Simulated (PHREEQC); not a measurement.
A solution holds 3.6 mol CaCl2, 0.19 mol KCl and 2.8e-05 mol H4SiO4 per kg of water, at 20 °C. Closed to the air; pH follows from the charge balance.

Computed with PHREEQC (Pitzer model, pitzer.dat).

### Question
Give the saturation index SI = log(IAP/K) of Sylvite (KCl), SiO2(a) (SiO2), before anything precipitates. Which could form?

### Answer
Sylvite -0.86; SiO2(a) -0.76. All of them are undersaturated. (pH 5.21.)

In brines, pH and single-ion activities rest on the MacInnes convention.

A positive SI says that a solid can form, not how fast.
